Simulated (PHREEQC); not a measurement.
A PHREEQC input (ion-association model, wateq4f.dat):

```
SOLUTION 1
  temp 20
  units ug/L
  pH 5.91
  pe 8.5
  Na 0.0275
  K 0.00175
  Ca 0.0133
  Mg 0.00276
  Cl 0.0216
  S(6) 0.0612 as SO4
  Alkalinity 0.0161 as HCO3
  O(0) 0.000117
  Sr 0.00077
  B 8.1e-05
END
USE solution 1
EQUILIBRIUM_PHASES 1
  Gypsum 0 0
  CO2(g) -2.5 10
END
```

The run finishes without an error or a warning.

Its last state differs from that of the intended input:

```tsv
quantity	as run	intended
pH	5.14	5.15
ionic strength (mol/kgw)	7.20e-6	1.03e-5
SI of Celestite (SrSO4)	-13.64	-7.64
SI of Gypsum (CaSO4:2H2O)	-14.10	-8.11
```

Q: One thing in the input isn't as intended. What explains the difference?

A: Several could match; the one computed here: The fault: the units line changed with the numbers kept. The line should read `units mg/L` where the input has `units ug/L`.
